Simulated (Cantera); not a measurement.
Source: NASA polynomial tables (part measured, part estimated), evaluated in Cantera. Values are per mole of reaction as written; species without (g) are pure solids or liquids, kept so even where they would boil at 1 bar.

### Question
Between 1998 and 2673 K, where is each reaction favourable under standard conditions?
- Zr + H₂O₂(g) ⇌ 2 H(g) + ZrO₂

### Answer
- Zr + H₂O₂(g) ⇌ 2 H(g) + ZrO₂: ΔG° is -598 kJ at 1998 K and -631 kJ at 2673 K; it stays negative (K > 1). ΔH° is -506 kJ and ΔS° 47 J/K at 2673 K.
